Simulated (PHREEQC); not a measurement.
PHREEQC input (ion-association model, wateq4f.dat):

```
SOLUTION 1
  temp 23
  units mmol/kgw
  pH 7 charge
  Cl 22
  Ni 11
END
```

Output (species under 1e-08 mol/kgw left out):

```
Initial solution 1.

-----------------------------Solution composition------------------------------

	Elements           Molality       Moles

	Cl                2.200e-02   2.200e-02
	Ni                1.100e-02   1.100e-02

----------------------------Description of solution----------------------------

                                       pH  =   6.082      Charge balance
                                       pe  =   4.000
                        Activity of water  =   0.999
                 Ionic strength (mol/kgw)  =   3.236e-02
                       Mass of water (kg)  =   1.000e+00
                 Total alkalinity (eq/kg)  =   1.617e-12
                       Temperature (°C)  =  23.00
                  Electrical balance (eq)  =   1.404e-10
 Percent error, 100*(Cat-|An|)/(Cat+|An|)  =   0.00
                               Iterations  =   4
                                  Total H  = 1.110124e+02
                                  Total O  = 5.550622e+01

----------------------------Distribution of species----------------------------

                                               Log       Log       Log    mole V
   Species          Molality    Activity  Molality  Activity     Gamma  cm³/mol

   H+              9.501e-07   8.281e-07    -6.022    -6.082    -0.060      0.00
   OH-             1.235e-08   1.037e-08    -7.908    -7.984    -0.076     (0)
   H2O             5.551e+01   9.994e-01     1.744    -0.000     0.000     18.06
Cl            2.200e-02
   Cl-             2.167e-02   1.822e-02    -1.664    -1.739    -0.075     (0)
   NiCl+           2.963e-04   2.507e-04    -3.528    -3.601    -0.073     (0)
   NiCl2           1.646e-05   1.659e-05    -4.783    -4.780     0.003     (0)
Ni            1.100e-02
   Ni+2            1.069e-02   5.478e-03    -1.971    -2.261    -0.290     (0)
   NiCl+           2.963e-04   2.507e-04    -3.528    -3.601    -0.073     (0)
   NiCl2           1.646e-05   1.659e-05    -4.783    -4.780     0.003     (0)
   NiOH+           9.362e-07   7.921e-07    -6.029    -6.101    -0.073     (0)

------------------------------Saturation indices-------------------------------

  Phase               SI** log IAP   log K(296 K,   1 atm)

  Bunsenite        -2.67      9.90   12.57  NiO
  H2(g)           -20.16    -23.31   -3.14  H2
  H2O(g)           -1.56     -0.00    1.56  H2O
  Ni(OH)2          -0.75      9.90   10.65  Ni(OH)2
  O2(g)           -43.54    -46.42   -2.88  O2

**For a gas, SI = log10(fugacity). Fugacity = pressure * phi / 1 atm.
  For ideal gases, phi = 1.
```

This is a speciation only: nothing precipitates in the calculation. Species that the database lacks are ignored. Rows of some solids may be left out of the saturation table. The pe isn't typed and stays at its default of 4, so the indices of metals, sulfur and redox gases mean little.
